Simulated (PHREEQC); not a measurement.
Part of a PHREEQC output (ion-association model, phreeqc.dat) (species under 1e-09 mol/kgw left out):

```
Initial solution 1.

-----------------------------Solution composition------------------------------

	Elements           Molality       Moles

	C(4)              4.500e-03   4.500e-03
	K                 5.900e-03   5.900e-03
	Na                9.000e-03   9.000e-03

----------------------------Description of solution----------------------------

                                       pH  =  11.714      Charge balance
                                       pe  =   4.000
    Specific Conductance (µS/cm,  25°C)  = 2362
                        Density (g/cm³)  =   0.99785
                               Volume (L)  =   1.00297
                        Activity of water  =   1.000
                 Ionic strength (mol/kgw)  =   1.852e-02
                       Mass of water (kg)  =   1.000e+00
                 Total alkalinity (eq/kg)  =   1.490e-02
                       Total CO2 (mol/kg)  =   4.500e-03
                       Temperature (°C)  =  25.00
                  Electrical balance (eq)  =  -1.167e-11
 Percent error, 100*(Cat-|An|)/(Cat+|An|)  =  -0.00
                               Iterations  =   8
                                  Total H  = 1.110186e+02
                                  Total O  = 5.552573e+01

----------------------------Distribution of species----------------------------

                                               Log       Log       Log    mole V
   Species          Molality    Activity  Molality  Activity     Gamma  cm³/mol

   OH-             6.012e-03   5.236e-03    -2.221    -2.281    -0.060     -3.99
   H2O             5.551e+01   9.996e-01     1.744    -0.000     0.000     18.07
C(4)          4.500e-03
   CO3-2           4.003e-03   2.392e-03    -2.398    -2.621    -0.224     -4.87
   NaCO3-          3.846e-04   3.364e-04    -3.415    -3.473    -0.058     -0.85
   HCO3-           1.121e-04   9.854e-05    -3.950    -4.006    -0.056     24.82
   NaHCO3          4.167e-07   4.185e-07    -6.380    -6.378     0.002      1.80
K             5.900e-03
   K+              5.900e-03   5.142e-03    -2.229    -2.289    -0.060      9.10
Na            9.000e-03
   Na+             8.615e-03   7.552e-03    -2.065    -2.122    -0.057     -1.33
   NaCO3-          3.846e-04   3.364e-04    -3.415    -3.473    -0.058     -0.85
   NaHCO3          4.167e-07   4.185e-07    -6.380    -6.378     0.002      1.80

------------------------------Saturation indices-------------------------------

  Phase               SI** log IAP   log K(298 K,   1 atm)

  CO2(g)           -7.90     -9.37   -1.47  CO2
  H2(g)           -31.48    -34.58   -3.10  H2
  H2O(g)           -1.50     -0.00    1.50  H2O
  O2(g)           -20.33    -23.22   -2.89  O2

**For a gas, SI = log10(fugacity). Fugacity = pressure * phi / 1 atm.
  For ideal gases, phi = 1.
```

Q: What share of the C does its main species hold, and what mean charge does dissolved C carry?

A: CO3-2 holds 89 % of the C; over all its species the charge per C is -1.89.

Precipitation was switched off in this run. Species that the database lacks are ignored. Rows of some solids may be left out of the saturation table. The pe isn't typed and stays at its default of 4, so the indices of metals, sulfur and redox gases mean little.
